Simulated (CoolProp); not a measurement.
The fluid at 325.9 K and 1.24 MPa flows at 22 m/s in a round tube of 25 mm bore and 45 µm roughness, fully developed (64/Re and Nu = 3.66 if laminar; Colebrook and Gnielinski if turbulent). The same conditions are run with several fluids, on thermodynamics alone (safety and materials aside).

Values from CoolProp's reference Helmholtz-energy equation of state of each fluid (CHF3 (R23): Penoncello 2003; R407C: Lemmon 2003; R404A: Lemmon 2003; R22: Kamei 1995; oxygen: Schmidt 1985). Blends and air are pseudo-pure fits.

```csv
fluid,Reynolds number,Darcy friction factor,pressure drop (Pa/m),heat-transfer coefficient (W/(m² K)),mass flow (kg/h)
CHF3 (R23),1160000,…,…,…,1340
R407C,1860000,0.0229,10400,3330,1820
R404A,2130000,0.0229,…,3870,2080
R22,1680000,0.0229,10300,2560,1810
oxygen,363000,0.0233,3320,1020,…
```

Problem. What belongs in the gaps?

Solution. 
- CHF3 (R23), Darcy friction factor: 0.0230
- CHF3 (R23), pressure drop (Pa/m): 7670
- CHF3 (R23), heat-transfer coefficient (W/(m² K)): 2000
- R404A, pressure drop (Pa/m): 11900
- oxygen, mass flow (kg/h): 572

Above 300 K oxygen's equation is extrapolated.

Transport values come from each fluid's own correlations; those of R22 are estimates that may be off by 10 % or more.
